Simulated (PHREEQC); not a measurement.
Part of a PHREEQC output (ion-association model, phreeqc.dat) (species under 1e-09 mol/kgw left out):

```
Initial solution 1.

-----------------------------Solution composition------------------------------

	Elements           Molality       Moles

	Cl                6.051e-03   6.051e-03
	Fe(2)             3.400e-02   3.400e-02
	Li                5.100e-05   5.100e-05
	S(6)              3.400e-02   3.400e-02

----------------------------Description of solution----------------------------

                                       pH  =   2.571      Charge balance
                                       pe  =   4.000
    Specific Conductance (µS/cm,  25°C)  = 5307
                        Density (g/cm³)  =   1.00215
                               Volume (L)  =   1.00323
                        Activity of water  =   0.999
                 Ionic strength (mol/kgw)  =   8.844e-02
                       Mass of water (kg)  =   1.000e+00
                 Total alkalinity (eq/kg)  =  -6.000e-03
                       Temperature (°C)  =  25.00
                  Electrical balance (eq)  =  -1.499e-15
 Percent error, 100*(Cat-|An|)/(Cat+|An|)  =  -0.00
                               Iterations  =   9
                                  Total H  = 1.110184e+02
                                  Total O  = 5.564222e+01

----------------------------Distribution of species----------------------------

                                               Log       Log       Log    mole V
   Species          Molality    Activity  Molality  Activity     Gamma  cm³/mol

   H+              3.236e-03   2.687e-03    -2.490    -2.571    -0.081      0.00
   H2O             5.551e+01   9.989e-01     1.744    -0.000     0.000     18.07
Cl            6.051e-03
   Cl-             5.978e-03   4.635e-03    -2.223    -2.334    -0.110     18.32
   FeCl+           7.338e-05   5.783e-05    -4.134    -4.238    -0.103     (0)
Fe(2)         3.400e-02
   Fe+2            2.181e-02   9.039e-03    -1.661    -2.044    -0.383    -21.49
   FeSO4           1.185e-02   1.209e-02    -1.926    -1.918     0.009     18.97
   FeHSO4+         2.709e-04   2.136e-04    -3.567    -3.670    -0.103     (0)
   FeCl+           7.338e-05   5.783e-05    -4.134    -4.238    -0.103     (0)
   FeOH+           1.344e-09   1.063e-09    -8.872    -8.974    -0.102     (0)
Li            5.100e-05
   Li+             4.936e-05   3.960e-05    -4.307    -4.402    -0.096     -1.16
   LiSO4-          1.644e-06   1.300e-06    -5.784    -5.886    -0.102     (0)
S(6)          3.400e-02
   SO4-2           1.939e-02   7.522e-03    -1.712    -2.124    -0.411     15.52
   FeSO4           1.185e-02   1.209e-02    -1.926    -1.918     0.009     18.97
   HSO4-           2.493e-03   1.965e-03    -2.603    -2.707    -0.103     40.52
   FeHSO4+         2.709e-04   2.136e-04    -3.567    -3.670    -0.103     (0)
   LiSO4-          1.644e-06   1.300e-06    -5.784    -5.886    -0.102     (0)

------------------------------Saturation indices-------------------------------

  Phase               SI** log IAP   log K(298 K,   1 atm)

  H2(g)           -13.19    -16.29   -3.10  H2
  H2O(g)           -1.50     -0.00    1.50  H2O
  Melanterite      -1.96     -4.17   -2.21  FeSO4:7H2O
  O2(g)           -56.91    -59.80   -2.89  O2

**For a gas, SI = log10(fugacity). Fugacity = pressure * phi / 1 atm.
  For ideal gases, phi = 1.
```

Task: What share of the Li does its main species hold, and what mean charge does dissolved Li carry?

Result: Li+ holds 97 % of the Li; over all its species the charge per Li is 0.94.

Precipitation was switched off in this run. Complexes and solids missing from the database can't appear. Rows of some solids may be left out of the saturation table. The pe isn't typed and stays at its default of 4, so the indices of metals, sulfur and redox gases mean little.
